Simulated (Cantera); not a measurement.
Cantera with NASA thermochemical tables; ideal gases at 1 bar, condensed phases pure. Values are per mole of reaction as written; species without (g) are pure solids or liquids, kept so even where they would boil at 1 bar.

NaOH ⇌ Na(g) + O(g) + H(g)

| T (K) | ΔH° (kJ) | ΔS° (J/K) | ΔG° (kJ) | log10 K | condensed phases |
|---|---|---|---|---|---|
| 300 | 1000.3 | 364.9 | 890.9 | -155.11 | NaOH(s) |
| 648 | 983.0 | 335.5 | 765.6 | -61.71 | NaOH(l) |
| 698 | [?] | [?] | [?] | [?] | NaOH(l) |
| 748 | [?] | [?] | [?] | [?] | NaOH(l) |
| 798 | 979.6 | 330.7 | 715.6 | -46.84 | NaOH(l) |
| 848 | 978.4 | 329.4 | 699.1 | -43.06 | NaOH(l) |
| 898 | 977.3 | 328.1 | 682.7 | -39.71 | NaOH(l) |
| 948 | 976.3 | 326.9 | 666.3 | -36.71 | NaOH(l) |
| 998 | 975.2 | 325.8 | 650.0 | -34.02 | NaOH(l) |
| 1048 | 974.1 | 324.8 | 633.7 | -31.59 | NaOH(l) |

### Question
Some entries are withheld; supply them.

### Answer

- 698, ΔH° (kJ): 981.8
- 698, ΔS° (J/K): 333.8
- 698, ΔG° (kJ): 748.9
- 698, log10 K: -56.04
- 748, ΔH° (kJ): 980.7
- 748, ΔS° (J/K): 332.2
- 748, ΔG° (kJ): 732.2
- 748, log10 K: -51.13
